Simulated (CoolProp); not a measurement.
A single-stage vapour-compression cycle with the fluid: evaporating at 277.15 K (dew point), condensing at 323.15 K (bubble point), superheat 8 K, subcooling 8 K, compressor efficiency 0.75, no pressure losses. The same conditions are run with several fluids, on thermodynamics alone (safety and materials aside).

Model: reference Helmholtz-energy equation of state of each fluid (R123: Younglove 1994; isobutane: Bücker 2006; 1-butene: Lemmon 2005; isobutene: Lemmon 2005; R407C: Lemmon 2003; propylene: Lemmon 2013), in CoolProp. Blends and air are pseudo-pure fits.

```
fluid      cooling COP  pressure ratio  discharge temperature (K)  refrigerating effect (kJ/kg)  volumetric capacity (kJ/m³)
---------  -----------  --------------  -------------------------  ----------------------------  ---------------------------
R123              4.05            5.44                      341.6                           146                          376
isobutane         3.88            3.80                      334.1                           272                         1270
1-butene          3.97            4.00                      341.5                           307                         1140
isobutene         3.95               ?                          ?                           304                         1160
R407C             3.20               ?                      359.1                           156                            ?
propylene         3.66            3.13                      349.2                           284                         3760
```

Problem. Some entries are withheld; supply them.

Solution. 
- isobutene, pressure ratio: 3.99
- isobutene, discharge temperature (K): 339.4
- R407C, pressure ratio: 4.19
- R407C, volumetric capacity (kJ/m³): 3350
